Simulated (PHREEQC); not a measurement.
Part of a PHREEQC output (ion-association model, wateq4f.dat) (species under 1e-09 mol/kgw left out):

```
Initial solution 1.

-----------------------------Solution composition------------------------------

	Elements           Molality       Moles

	Mn(2)             6.600e-05   6.600e-05
	N(5)              1.900e-03   1.900e-03
	S(6)              1.260e-04   1.260e-04
	Zn                6.000e-05   6.000e-05

----------------------------Description of solution----------------------------

                                       pH  =   2.746      Charge balance
                                       pe  =   4.000
                        Activity of water  =   1.000
                 Ionic strength (mol/kgw)  =   2.368e-03
                       Mass of water (kg)  =   1.000e+00
                 Total alkalinity (eq/kg)  =  -1.900e-03
                       Temperature (°C)  =  20.00
                  Electrical balance (eq)  =   6.831e-19
 Percent error, 100*(Cat-|An|)/(Cat+|An|)  =   0.00
                               Iterations  =   7
                                  Total H  = 1.110143e+02
                                  Total O  = 5.551242e+01

----------------------------Distribution of species----------------------------

                                               Log       Log       Log    mole V
   Species          Molality    Activity  Molality  Activity     Gamma  cm³/mol

   H+              1.885e-03   1.794e-03    -2.725    -2.746    -0.022      0.00
   H2O             5.551e+01   9.999e-01     1.744    -0.000     0.000     18.05
Mn(2)         6.600e-05
   Mn+2            6.524e-05   5.305e-05    -4.185    -4.275    -0.090     (0)
   MnSO4           7.600e-07   7.604e-07    -6.119    -6.119     0.000     (0)
N(5)          1.900e-03
   NO3-            1.900e-03   1.800e-03    -2.721    -2.745    -0.023     (0)
S(6)          1.260e-04
   SO4-2           1.096e-04   8.882e-05    -3.960    -4.051    -0.091     (0)
   HSO4-           1.468e-05   1.392e-05    -4.833    -4.856    -0.023     (0)
   ZnSO4           9.607e-07   9.612e-07    -6.017    -6.017     0.000     (0)
   MnSO4           7.600e-07   7.604e-07    -6.119    -6.119     0.000     (0)
Zn            6.000e-05
   Zn+2            5.904e-05   4.801e-05    -4.229    -4.319    -0.090     (0)
   ZnSO4           9.607e-07   9.612e-07    -6.017    -6.017     0.000     (0)

------------------------------Saturation indices-------------------------------

  Phase               SI** log IAP   log K(293 K,   1 atm)

  Bianchite        -6.61     -8.37   -1.76  ZnSO4:6H2O
  Birnessite      -28.89     14.71   43.60  MnO2
  Goslarite        -6.37     -8.37   -2.00  ZnSO4:7H2O
  H2(g)           -13.49    -16.62   -3.13  H2
  H2O(g)           -1.64     -0.00    1.64  H2O
  Hausmannite     -45.15     17.14   62.29  Mn3O4
  Manganite       -17.38      7.96   25.34  MnOOH
  MnSO4           -11.19     -8.33    2.86  MnSO4
  Nsutite         -27.85     14.71   42.56  MnO2
  O2(g)           -57.93    -60.78   -2.85  O2
  Pyrochroite     -13.98      1.22   15.20  Mn(OH)2
  Pyrolusite      -27.48     14.71   42.19  MnO2
  Zincite(c)      -10.24      1.17   11.41  ZnO
  Zincosite       -11.62     -8.37    3.25  ZnSO4
  Zn(NO3)2:6H2O   -13.18     -9.81    3.37  Zn(NO3)2:6H2O
  Zn(OH)2-a       -11.28      1.17   12.45  Zn(OH)2
  Zn(OH)2-b       -10.58      1.17   11.75  Zn(OH)2
  Zn(OH)2-c       -11.03      1.17   12.20  Zn(OH)2
  Zn(OH)2-e       -10.33      1.17   11.50  Zn(OH)2
  Zn(OH)2-g       -10.54      1.17   11.71  Zn(OH)2
  Zn2(OH)2SO4     -14.70     -7.20    7.50  Zn2(OH)2SO4
  Zn3O(SO4)2      -35.36    -15.57   19.80  ZnO:2ZnSO4
  Zn4(OH)6SO4     -33.25     -4.85   28.40  Zn4(OH)6SO4
  ZnMetal         -38.54    -12.32   26.22  Zn
  ZnO(a)          -10.14      1.17   11.31  ZnO
  ZnSO4:H2O        -7.93     -8.37   -0.44  ZnSO4:H2O

**For a gas, SI = log10(fugacity). Fugacity = pressure * phi / 1 atm.
  For ideal gases, phi = 1.
```

Question: What share of the S does its main species hold, and what mean charge does dissolved S carry?

Answer: SO4-2 holds 87 % of the S; over all its species the charge per S is -1.86.

Precipitation was switched off in this run. Rows of some solids may be left out of the saturation table. The pe isn't typed and stays at its default of 4, so the indices of metals, sulfur and redox gases mean little.
